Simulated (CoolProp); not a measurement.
The fluid at 298.15 K and 0.74 MPa (liquid) is heated at constant pressure to 349.9 K. The same conditions are run with several fluids, on thermodynamics alone (safety and materials aside).

The numbers come from the reference Helmholtz-energy equation of state of each fluid (isohexane: Lemmon 2006; benzene: Thol 2012; cyclopentane: Gedanitz 2015; R1234ze(E): Thol 2016; R113: Marx 1992) in CoolProp.

```json
[
 {"fluid": "isohexane", "heat (kJ/kg)": "…", "final phase": "liquid", "final density (kg/m³)": "…"},
 {"fluid": "benzene", "heat (kJ/kg)": "93.7", "final phase": "liquid", "final density (kg/m³)": "818"},
 {"fluid": "cyclopentane", "heat (kJ/kg)": "101", "final phase": "liquid", "final density (kg/m³)": "…"},
 {"fluid": "R1234ze(E)", "heat (kJ/kg)": "…", "final phase": "gas", "final density (kg/m³)": "…"},
 {"fluid": "R113", "heat (kJ/kg)": "…", "final phase": "liquid", "final density (kg/m³)": "…"}
]
```

**Question.** Some entries are withheld; supply them.

**Answer.** 
- isohexane, heat (kJ/kg): 122
- isohexane, final density (kg/m³): 599
- cyclopentane, final density (kg/m³): 687
- R1234ze(E), heat (kJ/kg): 214
- R1234ze(E), final density (kg/m³): 32.4
- R113, heat (kJ/kg): 48.8
- R113, final density (kg/m³): 1440
